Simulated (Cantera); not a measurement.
## Premixed flame

A freely propagating, adiabatic, planar premixed flame of 7.19 % CH4, 3.24 % H2, 18.8 % O2, 70.7 % N2, equivalence ratio 0.85, unburnt at 350 K and 0.987 atm; mixture-averaged transport, grid criteria slope 0.08 and curve 0.16, no radiation.

Cantera simulation using GRI-Mech 3.0 (53 species, 325 reactions); the numbers are that mechanism's predictions, not measurements. Burning velocities carry a grid error of a few per cent, more on coarse grids.

```csv
z (mm),T (K),u (m/s),x CH4,x H2,x O2,x HO2,x CH2O,x H2O2
-1.23,350,0.513,0.0719,0.0320,0.188,1.35e-8,<1e-8,<1e-8
-0.817,351,0.514,0.0719,0.0312,0.189,2.63e-7,2.25e-7,1.23e-7
-0.613,356,0.522,0.0718,0.0300,0.189,1.91e-6,2.28e-6,8.72e-7
-0.409,405,0.592,0.0697,0.0273,0.186,2.21e-5,3.78e-5,8.18e-6
-0.204,788,1.16,0.0513,0.0225,0.159,0.000177,0.000485,2.92e-5
-0.102,1199,1.77,0.0292,0.0199,0.122,0.000172,0.000755,1.74e-5
0,1582,2.35,0.00715,0.0158,0.0777,0.000119,0.000521,1.51e-6
0.102,1743,2.58,0.000509,0.0104,0.0525,2.66e-5,7.40e-5,6.03e-7
0.204,1801,2.66,1.84e-5,0.00799,0.0440,1.36e-5,3.26e-6,5.16e-7
0.409,1871,2.75,5.40e-8,0.00691,0.0390,9.81e-6,1.11e-8,3.91e-7
0.817,1952,2.85,<1e-8,0.00547,0.0356,6.52e-6,<1e-8,2.66e-7
1.63,2026,2.95,<1e-8,0.00355,0.0331,3.85e-6,<1e-8,1.75e-7
3.27,2079,3.01,<1e-8,0.00197,0.0313,2.25e-6,<1e-8,1.18e-7
```
x: mole fraction of selected species; z is measured from the peak of heat release.

```json
{
 "laminar_burning_velocity": "51.3 cm/s",
 "thermal_thickness": "0.409 mm",
 "peak x(HO2)": "0.000178",
 "peak x(CH2O)": "0.000762",
 "peak x(H2O2)": "2.92e-5",
 "grid_points": "142"
}
```
